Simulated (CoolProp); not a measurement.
The fluid at 309.55 K and 1.15 MPa is throttled through a valve to 0.492 MPa with no heat exchange. The same conditions are run with several fluids, on thermodynamics alone (safety and materials aside).

The numbers come from the reference Helmholtz-energy equation of state of each fluid (R1234ze(E): Thol 2016; tetradecamethylhexasiloxane (MD4M): Thol 2019; octamethylcyclotetrasiloxane (D4): Thol 2015; R21: Platzer 1990; toluene: Lemmon 2006) in CoolProp. The equations of Platzer and Polt are older, rougher fits.

| fluid | temperature change (K) | final phase | final density (kg/m³) |
|---|---|---|---|
| R1234ze(E) | ___ | two-phase, vapour fraction 0.100 | ___ |
| tetradecamethylhexasiloxane (MD4M) | +0.3 | liquid | ___ |
| octamethylcyclotetrasiloxane (D4) | +0.3 | liquid | 938 |
| R21 | +0.2 | liquid | ___ |
| toluene | +0.3 | liquid | 852 |

Question: Complete the blanks.

Answer: 
- R1234ze(E), temperature change (K): -11.8
- R1234ze(E), final density (kg/m³): 217
- tetradecamethylhexasiloxane (MD4M), final density (kg/m³): 876
- R21, final density (kg/m³): 1340
